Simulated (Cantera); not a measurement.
Feed: 1 mol Al(CH₃)₃, a varied amount of O₂, 60 mol N₂, at 31.0 mbar.

Method: chemical equilibrium by Gibbs-energy minimisation in Cantera with the NASA 1993 tables (ideal gas, pure condensed phases). Candidate condensed phases: Al, AlN, Al₂O₃, C, C₆H₆, C₇H₈, C₈H₁₈, H₂O; 148 gas species. The feed counts by its element totals alone. Mutual solubility and eutectic melting of coexisting phases are not modelled. Kinetics and transport are ignored.

Q: What condenses at these points (T in K, n(O₂) in mol): (1423, 1.2); (1323, 0.51); (1373, 1.5); (1473, 1.7); (1348, 0.36); (1423, 1.5); (1298, 1.7)?

A: 
| T (K) | n(O₂) in mol | condensed phases | Al condensed (%) |
|---|---|---|---|
| 1423 | 1.2 | AlN + C | 100.0 |
| 1323 | 0.51 | AlN + Al₂O₃ + C | 100.0 |
| 1373 | 1.5 | AlN + Al₂O₃ + C | 100.0 |
| 1473 | 1.7 | AlN + Al₂O₃ | 100.0 |
| 1348 | 0.36 | AlN + C | 100.0 |
| 1423 | 1.5 | AlN + Al₂O₃ | 100.0 |
| 1298 | 1.7 | Al₂O₃ + C | 100.0 |
